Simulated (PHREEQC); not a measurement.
Predominance of Fe at 10 °C: total Fe 1e-06 mol/kgw, in an inert sodium salt; pH is set by adding NaOH or an inert acid, and the ionic strength runs from 0.10 to 0.23 mol/kgw over the map. No CO2 enters from the air. The second axis is pe, inside the stability field of water, with full redox equilibrium. Only these solids could form: Goethite, Magnetite.  Each point names the form that holds most of the Fe.

Model: ion-association model, wateq4f.dat, run in PHREEQC.

Task: Which form predominates at each of these points? (1) pH 4, pe 11 (Eh 0.62 V); (2) pH 4, pe 12.5 (Eh 0.70 V); (3) pH 1, pe 18.5 (Eh 1.04 V); (4) pH 2, pe 0.5 (Eh 0.03 V); (5) pH 10, pe -7 (Eh -0.39 V); (6) pH 12, pe -10 (Eh -0.56 V).

Result: (1) Goethite (solid); (2) Goethite (solid); (3) Fe+3; (4) Fe+2; (5) Magnetite (solid); (6) Magnetite (solid).

Phases and species missing from the database can't appear, and slow reactions may keep a real system off this map. Constants without temperature data keep their 25 °C values here. Solid Fe(OH)2 and iron metal are not in the database.
